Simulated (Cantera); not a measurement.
A closed system holds: 1 mol SiH2Cl2, a varied amount of H2O, 29 mol H2, equilibrated at 0.000530 bar.

Equilibrium computed with Cantera from the NASA thermochemical tables; the gas is ideal and each condensed phase is pure. Candidate condensed phases: H2O, Si, SiO2; 30 gas species. Mutual solubility and eutectic melting of coexisting phases are not modelled. The tables' values for SiCl3 are old estimates. The tables hold silica as quartz up to 1696 K and as liquid above; real silica turns to tridymite and cristobalite and melts near 1996 K. Kinetics and transport are ignored.

Problem. What condenses at these points (T in °C, n(H2O) in mol): (1777, 9); (577, 0.88); (1477, 0.35); (977, 3.5); (977, 1.4); (777, 1.4); (1077, 0.55)?

Solution. 
| T (°C) | n(H2O) in mol | condensed phases | Si condensed (%) |
|---|---|---|---|
| 1777 | 9 | gas only | 0.0 |
| 577 | 0.88 | Si + SiO2 | 56.3 |
| 1477 | 0.35 | Si | 29.6 |
| 977 | 3.5 | SiO2 | 100.0 |
| 977 | 1.4 | Si + SiO2 | 66.0 |
| 777 | 1.4 | Si + SiO2 | 78.2 |
| 1077 | 0.55 | Si | 22.3 |
